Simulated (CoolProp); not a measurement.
The fluid at 293.15 K and 0.752 MPa is compressed adiabatically to 1.96 MPa with isentropic efficiency 0.85. The same conditions are run with several fluids, on thermodynamics alone (safety and materials aside).

Computed with CoolProp (reference Helmholtz-energy equation of state of each fluid (propylene: Lemmon 2013; R1123: Akasaka 2020; normal hydrogen: Leachman 2009; C2F6 (R116): Lemmon 2006)).

Rank propylene, R1123, normal hydrogen, C2F6 (R116) by work (kJ/kg), highest first.

normal hydrogen (1580), propylene (58.4), R1123 (31.3), C2F6 (R116) (18.2)

| fluid | final temperature (K) | final phase | final density (kg/m³) |
|---|---|---|---|
| propylene | 343.8 | gas | 36.5 |
| R1123 | 339.5 | gas | 67.3 |
| normal hydrogen | 402.1 | supercritical | 1.17 |
| C2F6 (R116) | 324.7 | gas | 120 |
